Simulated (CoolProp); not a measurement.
A simple Rankine cycle with CF3OCH3 (HFE-143m): condensing at 306.15 K, boiler at 2.48 MPa, turbine inlet 360.5 K, turbine efficiency 0.7, pump efficiency 0.8, no recuperator. Each further row changes one setting.

The numbers come from the reference Helmholtz-energy equation of state, Akasaka 2012 in CoolProp.

```csv
case,thermal efficiency (%),net work (kJ/kg),heat in (kJ/kg),turbine exit temperature (K),volume ratio over the turbine
as stated,7.8,…,192,311.5,4.23
turbine inlet 380.5 K,8.1,18.1,224,337.9,3.84
condensing temperature 298.15 K,8.9,18.1,203,304.9,5.36
boiler pressure 1.74 MPa,6.2,13.1,…,…,2.58
turbine efficiency 0.6,6.5,12.5,192,313.6,4.28
```

### Question
Some entries are withheld; supply them.

### Answer

- as stated, net work (kJ/kg): 14.9
- boiler pressure 1.74 MPa, heat in (kJ/kg): 212
- boiler pressure 1.74 MPa, turbine exit temperature (K): 331.6
